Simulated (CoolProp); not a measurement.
Saturation properties of CF3OCH3 (HFE-143m) (Tc = 377.9 K, pc = 36.45 bar, ω = 0.289).

The numbers come from the reference Helmholtz-energy equation of state, Akasaka 2012 in CoolProp.

| T (K) | p (bar) | liquid density (kg/m³) | vapour density (kg/m³) | enthalpy of vaporisation (kJ/kg) | liquid cp (kJ/(kg K)) |
|---|---|---|---|---|---|
| 285.7 | 3.921 | 1132 | 18.79 | 188.3 | 1.431 |
| 292.8 | 4.896 | 1109 | 23.40 | 182.5 | 1.455 |
| 299.8 | 6.025 | 1086 | 28.81 | 176.4 | 1.481 |
| 306.9 | 7.360 | 1062 | 35.33 | 169.9 | 1.511 |
| 313.9 | 8.882 | 1036 | 42.96 | 163.1 | 1.547 |
| 321 | 10.65 | 1009 | 52.15 | 155.7 | 1.589 |
| 328 | 12.65 | 980.2 | 62.97 | 147.7 | 1.641 |
| 335 | 14.90 | 949.0 | 75.94 | 139.1 | 1.705 |
| 342.1 | 17.49 | 914.3 | 91.91 | 129.4 | 1.792 |

It boils at 249.6 K under 1 atm.
